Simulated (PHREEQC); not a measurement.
Part of a PHREEQC output (ion-association model, phreeqc.dat) (species under 1e-09 mol/kgw left out):

```
Initial solution 1.

-----------------------------Solution composition------------------------------

	Elements           Molality       Moles

	Cu(2)             2.800e-01   2.800e-01
	S(6)              2.818e-01   2.818e-01

----------------------------Description of solution----------------------------

                                       pH  =   3.121      Charge balance
                                       pe  =   4.000
    Specific Conductance (µS/cm,  25°C)  = 17784
                        Density (g/cm³)  =   1.04075
                               Volume (L)  =   1.00396
                        Activity of water  =   0.993
                 Ionic strength (mol/kgw)  =   5.172e-01
                       Mass of water (kg)  =   1.000e+00
                 Total alkalinity (eq/kg)  =  -3.600e-03
                       Temperature (°C)  =  25.00
                  Electrical balance (eq)  =   7.779e-10
 Percent error, 100*(Cat-|An|)/(Cat+|An|)  =   0.00
                               Iterations  =  15
                                  Total H  = 1.110160e+02
                                  Total O  = 5.663342e+01

----------------------------Distribution of species----------------------------

                                               Log       Log       Log    mole V
   Species          Molality    Activity  Molality  Activity     Gamma  cm³/mol

   H+              9.919e-04   7.571e-04    -3.004    -3.121    -0.117      0.00
   H2O             5.551e+01   9.930e-01     1.744    -0.003     0.000     18.07
Cu(2)         2.800e-01
   CuSO4           1.507e-01   1.698e-01    -0.822    -0.770     0.052     13.09
   Cu+2            1.293e-01   3.196e-02    -0.889    -1.495    -0.607    -25.42
   CuOH+           6.471e-07   4.191e-07    -6.189    -6.378    -0.189     (0)
   Cu2(OH)2+2      2.646e-07   7.687e-08    -6.577    -7.114    -0.537     (0)
   Cu(OH)2         1.020e-09   1.149e-09    -8.992    -8.940     0.052     (0)
S(6)          2.818e-01
   CuSO4           1.507e-01   1.698e-01    -0.822    -0.770     0.052     13.09
   SO4-2           1.285e-01   2.603e-02    -0.891    -1.585    -0.693     17.11
   HSO4-           2.609e-03   1.916e-03    -2.583    -2.718    -0.134     40.88

------------------------------Saturation indices-------------------------------

  Phase               SI** log IAP   log K(298 K,   1 atm)

  H2(g)           -14.29    -17.39   -3.10  H2
  H2O(g)           -1.51     -0.00    1.50  H2O
  O2(g)           -54.71    -57.60   -2.89  O2

**For a gas, SI = log10(fugacity). Fugacity = pressure * phi / 1 atm.
  For ideal gases, phi = 1.
```

**Question.** What share of the S does its main species hold, and what mean charge does dissolved S carry?

**Answer.** CuSO4 holds 53 % of the S; over all its species the charge per S is -0.92.

Precipitation was switched off in this run. Complexes and solids missing from the database can't appear. Rows of some solids may be left out of the saturation table. The pe isn't typed and stays at its default of 4, so the indices of metals, sulfur and redox gases mean little.
